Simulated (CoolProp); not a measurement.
The fluid at 293.15 K and 0.514 MPa (liquid) is heated at constant pressure to 343.8 K. The same conditions are run with several fluids, on thermodynamics alone (safety and materials aside).

Computed with CoolProp (reference Helmholtz-energy equation of state of each fluid (R113: Marx 1992; tetradecamethylhexasiloxane (MD4M): Thol 2019; cis-2-butene: Lemmon 2005; cyclopentane: Gedanitz 2015; isopentane: Lemmon 2006)).

Problem. Rank R113, tetradecamethylhexasiloxane (MD4M), cis-2-butene, cyclopentane, isopentane by heat (kJ/kg), highest first.

Solution. cis-2-butene (466), isopentane (121), cyclopentane (96.9), tetradecamethylhexasiloxane (MD4M) (89.1), R113 (47.5)

| fluid | final phase | final density (kg/m³) |
|---|---|---|
| R113 | liquid | 1450 |
| tetradecamethylhexasiloxane (MD4M) | liquid | 843 |
| cis-2-butene | gas | 11.2 |
| cyclopentane | liquid | 693 |
| isopentane | liquid | 566 |
